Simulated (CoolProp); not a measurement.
A single-stage vapour-compression cycle with the fluid: evaporating at 329.15 K (dew point), condensing at 389.15 K (bubble point), superheat 0 K, subcooling 0 K, compressor efficiency 0.75, no pressure losses. The same conditions are run with several fluids, on thermodynamics alone (safety and materials aside).

Model: reference Helmholtz-energy equation of state of each fluid (R114: Platzer 1990; n-pentane: Thol 2019; propyne: Polt 1992; cyclopropane: Polt 1992; R1234ze(Z): Akasaka 2019; R236FA: Pan 2012), in CoolProp. The equations of Platzer and Polt are older, rougher fits.

Rank R114, n-pentane, propyne, cyclopropane, R1234ze(Z), R236FA by cooling COP, highest first.

n-pentane (2.72), R1234ze(Z) (2.54), propyne (2.32), R114 (2.10), cyclopropane (2.08), R236FA (1.46)

```csv
fluid,pressure ratio,discharge temperature (K),refrigerating effect (kJ/kg),volumetric capacity (kJ/m³)
R114,3.69,389.1,46.2,1740
n-pentane,4.38,389.2,182,982
propyne,3.41,411.2,209,4980
cyclopropane,3.11,406.2,158,4770
R1234ze(Z),4.05,393.8,94.0,2100
R236FA,3.90,390.0,34.3,1590
```

The compression ends wet for: R114; n-pentane.
